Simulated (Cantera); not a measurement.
Input (Python, Cantera):

```python
import numpy as np
import cantera as ct

gas = ct.Solution("gri30.yaml")
gas.TPX = 450, 100000, {'C2H4': 1, 'O2': 2.5, 'N2': 9.4}
inlet = ct.Reservoir(gas, clone=True)
gas.equilibrate("HP")  # start burning
reactor = ct.IdealGasConstPressureReactor(gas, energy="on", clone=False)
exhaust = ct.Reservoir(gas, clone=True)
tau = [0.029, 0.01, 0.0037, 0.0013, 0.00047, 0.00017, 6.1e-05, 2.2e-05, 7.8e-06][0]
for a, b in ((inlet, reactor), (reactor, exhaust)):
    ct.MassFlowController(a, b, mdot=lambda t: reactor.mass / tau)
net = ct.ReactorNet([reactor])
show = ['C2H4', 'O2', 'H2', 'C2H6', 'CH4', 'NO2']

rows = []
print(f"{'tau/s':>10s}{'T/K':>9s}" + "".join(f"{s:>11s}" for s in show))
for tau in [0.029, 0.01, 0.0037, 0.0013, 0.00047, 0.00017, 6.1e-05, 2.2e-05, 7.8e-06]:
    net.initial_time = 0.0
    net.advance(30 * tau)
    before = gas.X
    net.advance(40 * tau)
    drift = np.max(np.abs(gas.X - before) / (gas.X + 1e-9))
    rows.append([gas.T, *gas[show].X, drift])
    print(f"{tau:10.3e}{gas.T:9.1f}" + "".join(f"{x:11.3e}" for x in gas[show].X))
```

It prints:

```
     tau/s      T/K       C2H4         O2         H2       C2H6        CH4        NO2
 2.900e-02   2412.2  2.250e-06  2.363e-03  1.663e-02  1.499e-12  2.909e-07  9.798e-08
 1.000e-02   2378.0  5.303e-06  3.573e-03  1.737e-02  4.549e-12  4.483e-07  8.100e-08
 3.700e-03   2327.5  1.142e-05  5.365e-03  1.847e-02  1.287e-11  6.419e-07  5.891e-08
 1.300e-03   2257.9  2.605e-05  7.818e-03  1.993e-02  4.171e-11  1.057e-06  3.678e-08
 4.700e-04   2183.4  6.197e-05  1.056e-02  2.131e-02  1.582e-10  2.132e-06  2.242e-08
 1.700e-04   2110.3  1.631e-04  1.402e-02  2.236e-02  8.180e-10  5.461e-06  1.423e-08
 6.100e-05   2024.2  5.209e-04  2.083e-02  2.318e-02  7.899e-09  1.926e-05  9.024e-09
 2.200e-05    450.0  7.752e-02  1.938e-01 -4.876e-17 -6.859e-19 -4.005e-18 -1.076e-20
 7.800e-06    450.0  7.752e-02  1.938e-01 -4.641e-20 -6.528e-22 -3.812e-21 -1.024e-23
```

Model: GRI-Mech 3.0 (53 species, 325 reactions), integrated in Cantera. GRI-Mech 3.0 was tuned for natural gas; its chemistry of ethylene as a main component is partial and can be far from experiment.
